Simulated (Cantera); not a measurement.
Input (Python, Cantera):

```python
import numpy as np
import cantera as ct

gas = ct.Solution("gri30.yaml")
gas.TPX = 650, 101325, {'C2H4': 1, 'O2': 3.66, 'N2': 13.8}
inlet = ct.Reservoir(gas, clone=True)
gas.equilibrate("HP")  # start burning
reactor = ct.IdealGasConstPressureReactor(gas, energy="on", clone=False)
exhaust = ct.Reservoir(gas, clone=True)
tau = [0.09, 0.025, 0.0072, 0.002, 0.00058, 0.00016, 4.6e-05, 1.3e-05, 3.7e-06][0]
for a, b in ((inlet, reactor), (reactor, exhaust)):
    ct.MassFlowController(a, b, mdot=lambda t: reactor.mass / tau)
net = ct.ReactorNet([reactor])
show = ['C2H4', 'O2', 'N2O', 'HO2', 'H', 'CH2', 'H2O2']

rows = []
print(f"{'tau/s':>10s}{'T/K':>9s}" + "".join(f"{s:>11s}" for s in show))
for tau in [0.09, 0.025, 0.0072, 0.002, 0.00058, 0.00016, 4.6e-05, 1.3e-05, 3.7e-06]:
    net.initial_time = 0.0
    net.advance(30 * tau)
    before = gas.X
    net.advance(40 * tau)
    drift = np.max(np.abs(gas.X - before) / (gas.X + 1e-9))
    rows.append([gas.T, *gas[show].X, drift])
    print(f"{tau:10.3e}{gas.T:9.1f}" + "".join(f"{x:11.3e}" for x in gas[show].X))
```

Output:

```
     tau/s      T/K       C2H4         O2        N2O        HO2          H        CH2       H2O2
 9.000e-02   2375.0  7.171e-07  3.672e-02  4.282e-07  2.803e-06  6.724e-04  4.112e-08  1.034e-07
 2.500e-02   2361.8  2.316e-06  3.834e-02  4.152e-07  2.853e-06  8.572e-04  1.372e-07  1.006e-07
 7.200e-03   2318.9  6.400e-06  4.076e-02  3.518e-07  3.013e-06  1.459e-03  3.914e-07  9.826e-08
 2.000e-03   2229.4  1.636e-05  4.420e-02  2.731e-07  4.040e-06  3.134e-03  9.734e-07  1.177e-07
 5.800e-04   2114.1  4.210e-05  4.796e-02  2.185e-07  6.746e-06  6.136e-03  2.214e-06  1.707e-07
 1.600e-04   1985.5  1.317e-04  5.287e-02  1.821e-07  1.234e-05  9.880e-03  5.581e-06  2.686e-07
 4.600e-05   1851.6  5.476e-04  6.309e-02  1.483e-07  2.941e-05  1.093e-02  1.680e-05  4.378e-07
 1.300e-05    650.0  5.417e-02  1.983e-01  1.972e-22  2.148e-17  7.061e-24 -9.864e-34  2.309e-18
 3.700e-06    650.0  5.417e-02  1.983e-01  3.348e-25  3.646e-20  1.186e-26 -3.768e-36  3.919e-21
```

Model: GRI-Mech 3.0 (53 species, 325 reactions), integrated in Cantera. GRI-Mech 3.0 was tuned for natural gas; its chemistry of ethylene as a main component is partial and can be far from experiment.
